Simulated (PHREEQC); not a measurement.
Part of a PHREEQC output (ion-association model, wateq4f.dat) (species under 1e-09 mol/kgw left out):

```
Initial solution 1.

-----------------------------Solution composition------------------------------

	Elements           Molality       Moles

	B                 1.300e-03   1.300e-03
	C(4)              1.000e-02   1.000e-02
	Cs                6.200e-03   6.200e-03
	Na                2.000e-02   2.000e-02

----------------------------Description of solution----------------------------

                                       pH  =  11.800      Charge balance
                                       pe  =   4.000
                        Activity of water  =   0.999
                 Ionic strength (mol/kgw)  =   3.357e-02
                       Mass of water (kg)  =   1.000e+00
                 Total alkalinity (eq/kg)  =   2.620e-02
                       Total CO2 (mol/kg)  =   1.000e-02
                       Temperature (°C)  =  20.00
                  Electrical balance (eq)  =  -1.553e-16
 Percent error, 100*(Cat-|An|)/(Cat+|An|)  =  -0.00
                               Iterations  =   9
                                  Total H  = 1.110203e+02
                                  Total O  = 5.554522e+01

----------------------------Distribution of species----------------------------

                                               Log       Log       Log    mole V
   Species          Molality    Activity  Molality  Activity     Gamma  cm³/mol

   OH-             5.104e-03   4.279e-03    -2.292    -2.369    -0.077     (0)
   H2O             5.551e+01   9.993e-01     1.744    -0.000     0.000     18.05
B             1.300e-03
   H2BO3-          1.297e-03   1.077e-03    -2.887    -2.968    -0.081     (0)
   H3BO3           3.232e-06   3.257e-06    -5.491    -5.487     0.003     (0)
C(4)          1.000e-02
   CO3-2           8.586e-03   4.507e-03    -2.066    -2.346    -0.280     (0)
   NaCO3-          1.214e-03   1.033e-03    -2.916    -2.986    -0.070     (0)
   HCO3-           1.993e-04   1.697e-04    -3.700    -3.770    -0.070     (0)
   NaHCO3          1.506e-06   1.518e-06    -5.822    -5.819     0.003     (0)
Cs            6.200e-03
   Cs+             6.200e-03   5.238e-03    -2.208    -2.281    -0.073     (0)
Na            2.000e-02
   Na+             1.878e-02   1.591e-02    -1.726    -1.798    -0.072     (0)
   NaCO3-          1.214e-03   1.033e-03    -2.916    -2.986    -0.070     (0)
   NaHCO3          1.506e-06   1.518e-06    -5.822    -5.819     0.003     (0)

------------------------------Saturation indices-------------------------------

  Phase               SI** log IAP   log K(293 K,   1 atm)

  CO2(g)           -7.78     -9.19   -1.41  CO2
  H2(g)           -31.60    -34.73   -3.13  H2
  H2O(g)           -1.64     -0.00    1.64  H2O
  Nahcolite        -4.97     -5.57   -0.59  NaHCO3
  Natron           -4.44     -5.95   -1.51  Na2CO3:10H2O
  O2(g)           -21.71    -24.57   -2.85  O2
  Thermonatrite    -6.10     -5.94    0.16  Na2CO3:H2O
  Trona           -10.94    -11.51   -0.57  NaHCO3:Na2CO3:2H2O

**For a gas, SI = log10(fugacity). Fugacity = pressure * phi / 1 atm.
  For ideal gases, phi = 1.
```

### Question
What share of the C does its main species hold, and what mean charge does dissolved C carry?

### Answer
CO3-2 holds 86 % of the C; over all its species the charge per C is -1.86.

This is a speciation only: nothing precipitates in the calculation. Complexes and solids missing from the database can't appear. Rows of some solids may be left out of the saturation table. The pe isn't typed and stays at its default of 4, so the indices of metals, sulfur and redox gases mean little.
